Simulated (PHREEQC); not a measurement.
NaOH is added in steps, without added water, to 1 kg of water holding 4.5 mmol/kgw Na2SiF6, at 25 °C. Oxygen alone is held at its pressure in air (log pO2 = -0.68). CO2 from the air is kept out. Precipitation was switched off in this run.

Base run: PHREEQC, ion-association model, wateq4f.dat. Each further column changes one thing. The table gives pH.

| NaOH added (mol) | base | 0.0035 mol/kgw TMAH added | temperature from 25 to 75 °C | solids may form |
|---|---|---|---|---|
| 0 | 3.20 | 4.03 | 3.34 | 3.20 |
| 0.005781 | 4.37 | 4.75 | 4.09 | 4.37 |
| 0.01041 | 4.84 | 5.13 | 4.49 | 4.81 |
| 0.01619 | 5.33 | 9.52 | 4.98 | 5.25 |
| 0.02081 | 9.94 | 11.20 | 9.25 | 9.94 |
| 0.02659 | 11.52 | 11.78 | 10.26 | 11.52 |
| 0.03122 | 11.84 | 11.99 | 10.56 | 11.84 |
| 0.037 | 12.06 | 12.15 | 10.77 | 12.06 |

In at least one series the solution becomes supersaturated in solids that the run did not let form, among them SiO2(a). SiF6-2 is the database's only silicon fluoride. (CH3)4N+ isn't in the database: it is added as a free cation with an ion size of 4 Å. Constants without temperature data keep their 25 °C values here. Solids allowed in the column 'solids may form': SiO2(a).
